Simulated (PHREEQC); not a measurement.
PHREEQC input (ion-association model, phreeqc.dat):

```
SOLUTION 1
  temp 30
  units mmol/kgw
  pH 7 charge
  P 1.5
  Na 2.018
  S(6) 0.079
  Cl 0.36
END
```

Output (species under 1e-10 mol/kgw left out):

```
Initial solution 1.

-----------------------------Solution composition------------------------------

	Elements           Molality       Moles

	Cl                3.600e-04   3.600e-04
	Na                2.018e-03   2.018e-03
	P                 1.500e-03   1.500e-03
	S(6)              7.900e-05   7.900e-05

----------------------------Description of solution----------------------------

                                       pH  =   5.031      Charge balance
                                       pe  =   4.000
    Specific Conductance (µS/cm,  30°C)  = 207
                        Density (g/cm³)  =   0.99580
                               Volume (L)  =   1.00443
                        Activity of water  =   1.000
                 Ionic strength (mol/kgw)  =   2.117e-03
                       Mass of water (kg)  =   1.000e+00
                 Total alkalinity (eq/kg)  =  -4.746e-19
                       Temperature (°C)  =  30.00
                  Electrical balance (eq)  =   3.133e-15
 Percent error, 100*(Cat-|An|)/(Cat+|An|)  =   0.00
                               Iterations  =   9
                                  Total H  = 1.110154e+02
                                  Total O  = 5.551253e+01

----------------------------Distribution of species----------------------------

                                               Log       Log       Log    mole V
   Species          Molality    Activity  Molality  Activity     Gamma  cm³/mol

   H+              9.773e-06   9.316e-06    -5.010    -5.031    -0.021      0.00
   OH-             1.660e-09   1.576e-09    -8.780    -8.803    -0.022     -3.93
   H2O             5.551e+01   9.999e-01     1.744    -0.000     0.000     18.09
Cl            3.600e-04
   Cl-             3.600e-04   3.419e-04    -3.444    -3.466    -0.022     18.20
Na            2.018e-03
   Na+             2.017e-03   1.917e-03    -2.695    -2.717    -0.022     -1.21
   NaSO4-          6.661e-07   6.334e-07    -6.176    -6.198    -0.022     13.67
   NaHPO4-         3.806e-08   3.619e-08    -7.420    -7.441    -0.022     33.46
P             1.500e-03
   H2PO4-          1.486e-03   1.413e-03    -2.828    -2.850    -0.022     33.10
   HPO4-2          1.186e-05   9.681e-06    -4.926    -5.014    -0.088      6.58
   H3PO4           2.054e-06   2.055e-06    -5.687    -5.687     0.000     47.66
   NaHPO4-         3.806e-08   3.619e-08    -7.420    -7.441    -0.022     33.46
S(6)          7.900e-05
   SO4-2           7.827e-05   6.389e-05    -4.106    -4.195    -0.088     15.12
   NaSO4-          6.661e-07   6.334e-07    -6.176    -6.198    -0.022     13.67
   HSO4-           6.809e-08   6.468e-08    -7.167    -7.189    -0.022     40.59

------------------------------Saturation indices-------------------------------

  Phase               SI** log IAP   log K(303 K,   1 atm)

  H2(g)           -18.12    -21.23   -3.11  H2
  H2O(g)           -1.38     -0.00    1.38  H2O
  Halite           -7.76     -6.18    1.57  NaCl
  O2(g)           -45.40    -48.33   -2.93  O2

**For a gas, SI = log10(fugacity). Fugacity = pressure * phi / 1 atm.
  For ideal gases, phi = 1.
```

This is a speciation only: nothing precipitates in the calculation. Species that the database lacks are ignored. Rows of some solids may be left out of the saturation table. The pe isn't typed and stays at its default of 4, so the indices of metals, sulfur and redox gases mean little.
